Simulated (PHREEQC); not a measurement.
Dissolve 4.6 mol NaCl, 0.024 mol H3BO3 and 0.27 mol MgCl2 per kg of water at 25 °C. Closed to the air; pH follows from the charge balance.

Model: Pitzer model, pitzer.dat, run in PHREEQC.

Each row changes one thing in this solution. No solid was allowed to form.

```csv
case,pH,B(OH)4- (mol/kgw),MgB(OH)4+ (mol/kgw),B3O3(OH)4- (mol/kgw),MgOH+ (mol/kgw),SI of Halite (NaCl),"SI of Boric_acid,s (B(OH)3)"
as made,4.43,4.24e-6,2.63e-6,1.99e-7,3.54e-8,-0.28,-1.57
0.81 mol/kgw MgBr2 added,3.76,1.30e-6,1.04e-5,7.82e-8,1.92e-7,+0.04,-1.57
NaCl from 4.6 to 0.46 mol/kgw,5.02,5.26e-6,4.23e-6,1.86e-7,1.22e-8,-2.27,-1.55
MgCl2 from 0.27 to 0.54 mol/kgw,4.22,3.66e-6,4.52e-6,1.86e-7,7.24e-8,-0.14,-1.53
H3BO3 from 0.024 to 0.0048 mol/kgw,4.78,1.90e-6,1.18e-6,3.53e-9,7.95e-8,-0.28,-2.27
```

Complexes and solids missing from the database can't appear. In brines, pH and single-ion activities rest on the MacInnes convention.
